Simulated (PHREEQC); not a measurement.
0.64 g of hydrous ferric oxide (600 m²/g; 0.2 weak and 0.005 strong sites per Fe, Dzombak-Morel constants, diffuse double layer) in 1 kg of water with 0.05 mol/kgw of an inert sodium salt and 0.48 mmol/kgw ZnSO4, 0.11 mmol/kgw ZnCl2 and 1.3 mmol/kgw NaAsO2, at 25 °C; the pH is set by adding NaOH or the inert anion's acid. No oxygen is let in. CO2 from the air is kept out. Precipitation was switched off in this run.

All values are PHREEQC results (ion-association model, wateq4f.dat), not measurements.

Predict S sorbed (%), Zn sorbed (%) at pH = 4, 4.5, 8, 11.5.


```
pH    S sorbed (%)  Zn sorbed (%)
----  ------------  -------------
4             34.7            0.1
4.5           20.4            0.7
8              1.7           45.1
11.5           0.0           80.4
```

Along this series the solution becomes supersaturated in solids that the run did not let form, among them Zn(OH)2-e, Zn4(OH)6SO4, Zn5(OH)8Cl2. Complexes and solids missing from the database can't appear.
